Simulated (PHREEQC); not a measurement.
A solution holds 0.0026 mol/kgw KF, 8e-05 mol/kgw Cs2SO4 and 0.00085 mol/kgw BaCl2, at 30 °C. Closed to the air; pH follows from the charge balance.

Equilibrium calculation in PHREEQC: ion-association model, wateq4f.dat.

Each row changes one thing in this solution. This is a speciation only: nothing precipitates in the calculation.

```csv
case,pH,SO4-2 (mol/kgw),BaSO4 (mol/kgw),KSO4- (mol/kgw),HF (mol/kgw),HF2- (mol/kgw),SI of Barite (BaSO4),SI of BaF2 (BaF2)
as made,7.25,6.45e-5,1.45e-5,9.39e-7,2.19e-7,2.27e-9,+2.36,-2.70
temperature from 30 to 55 °C,7.00,6.45e-5,1.41e-5,1.37e-6,6.42e-7,7.31e-9,+2.09,-2.77
BaCl2 from 0.00085 to 0.0085 mol/kgw,7.22,3.61e-5,4.36e-5,3.79e-7,2.16e-7,2.25e-9,+2.84,-1.91
BaCl2 from 0.00085 to 0.00127 mol/kgw,7.25,6.01e-5,1.91e-5,8.48e-7,2.19e-7,2.27e-9,+2.48,-2.55
temperature from 30 to 40 °C,___,6.45e-5,1.44e-5,1.10e-6,3.45e-7,3.77e-9,+2.23,-2.73
Cs2SO4 from 8e-05 to 4e-05 mol/kgw,7.25,3.22e-5,7.35e-6,4.70e-7,2.19e-7,2.27e-9,+2.06,-2.70
KF from 0.0026 to 0.0052 mol/kgw,7.38,6.52e-5,1.31e-5,1.79e-6,3.26e-7,6.75e-9,+2.31,___
temperature from 30 to 20 °C,___,6.45e-5,1.47e-5,7.93e-7,1.35e-7,1.29e-9,___,-2.68
temperature from 30 to 5 °C,7.63,6.45e-5,1.49e-5,6.00e-7,6.02e-8,4.88e-10,+2.83,-2.63
```

**Question.** Some entries are withheld; supply them.

**Answer.** 
- temperature from 30 to 40 °C, pH: 7.14
- KF from 0.0026 to 0.0052 mol/kgw, SI of BaF2 (BaF2): -2.14
- temperature from 30 to 20 °C, pH: 7.39
- temperature from 30 to 20 °C, SI of Barite (BaSO4): +2.52

Some of these states are supersaturated (in Barite, for instance). Constants without temperature data keep their 25 °C values here.
